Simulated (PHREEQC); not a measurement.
Part of a PHREEQC output (ion-association model, wateq4f.dat) (species under 1e-09 mol/kgw left out):

```
Initial solution 1.

-----------------------------Solution composition------------------------------

	Elements           Molality       Moles

	P                 1.100e-01   1.100e-01
	S(6)              1.500e-02   1.500e-02
	Si                5.700e-05   5.700e-05

----------------------------Description of solution----------------------------

                                       pH  =   1.445      Charge balance
                                       pe  =   4.000
                        Activity of water  =   0.997
                 Ionic strength (mol/kgw)  =   4.730e-02
                       Mass of water (kg)  =   1.000e+00
                 Total alkalinity (eq/kg)  =  -1.400e-01
                       Temperature (°C)  =  20.00
                  Electrical balance (eq)  =   5.822e-15
 Percent error, 100*(Cat-|An|)/(Cat+|An|)  =   0.00
                               Iterations  =  11
                                  Total H  = 1.113727e+02
                                  Total O  = 5.600644e+01

----------------------------Distribution of species----------------------------

                                               Log       Log       Log    mole V
   Species          Molality    Activity  Molality  Activity     Gamma  cm³/mol

   H+              4.193e-02   3.593e-02    -1.377    -1.445    -0.067      0.00
   H2O             5.551e+01   9.972e-01     1.744    -0.001     0.000     18.05
P             1.100e-01
   H3PO4           8.844e-02   8.941e-02    -1.053    -1.049     0.005     (0)
   H2PO4-          2.156e-02   1.796e-02    -1.666    -1.746    -0.079     (0)
   HPO4-2          6.364e-08   3.015e-08    -7.196    -7.521    -0.324     (0)
S(6)          1.500e-02
   HSO4-           9.632e-03   7.951e-03    -2.016    -2.100    -0.083     (0)
   SO4-2           5.368e-03   2.533e-03    -2.270    -2.596    -0.326     (0)
Si            5.700e-05
   H4SiO4          5.700e-05   5.762e-05    -4.244    -4.239     0.005     (0)

------------------------------Saturation indices-------------------------------

  Phase               SI** log IAP   log K(293 K,   1 atm)

  Chalcedony       -0.63     -4.24   -3.61  SiO2
  Cristobalite     -0.58     -4.24   -3.66  SiO2
  H2(g)           -10.89    -14.02   -3.13  H2
  H2O(g)           -1.64     -0.00    1.64  H2O
  O2(g)           -63.14    -65.99   -2.85  O2
  Quartz           -0.18     -4.24   -4.06  SiO2
  Silicagel        -1.16     -4.24   -3.07  SiO2
  SiO2(a)          -1.48     -4.24   -2.75  SiO2

**For a gas, SI = log10(fugacity). Fugacity = pressure * phi / 1 atm.
  For ideal gases, phi = 1.
```

What share of the P does its main species hold, and what mean charge does dissolved P carry?

H3PO4 holds 80 % of the P; over all its species the charge per P is -0.20.

Precipitation was switched off in this run. H3PO4, which wateq4f.dat lacks, is added to it with the constant of phreeqc.dat. Rows of some solids may be left out of the saturation table. The pe isn't typed and stays at its default of 4, so the indices of metals, sulfur and redox gases mean little.
